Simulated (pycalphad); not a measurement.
Effect of B content in Ti-B

All values are pycalphad results on the COST 507 light-alloy database (1999) (1 atm), not direct measurements. These are 1990s assessments: newer ones move some temperatures and phases. Amounts are mole fractions of atoms. Diffusion is slow at the low end, where real alloys seldom reach equilibrium.

```csv
alloy,liquidus (°C),first solid,solidus (°C),phases at 502 °C
Ti-13.16B (wt.%),2325,B2M,1541,"BM 0.80, hcp 0.20"
Ti-25.49B (wt.%),…,B2M,…,…
Ti-47.93B (wt.%),2942,B2M,2059,"B2M 0.59, β-boron 0.41"
```

**Question.** Complete the blanks.

**Answer.** 
- Ti-25.49B (wt.%), liquidus (°C): 3152
- Ti-25.49B (wt.%), solidus (°C): 2201
- Ti-25.49B (wt.%), phases at 502 °C: B4M3 0.68, B2M 0.32

Database names, with the compositions (at.%) that they take in these runs: B2M: B 67 Ti 33; BM: Ti 50 B 50; B4M3: B 57 Ti 43.
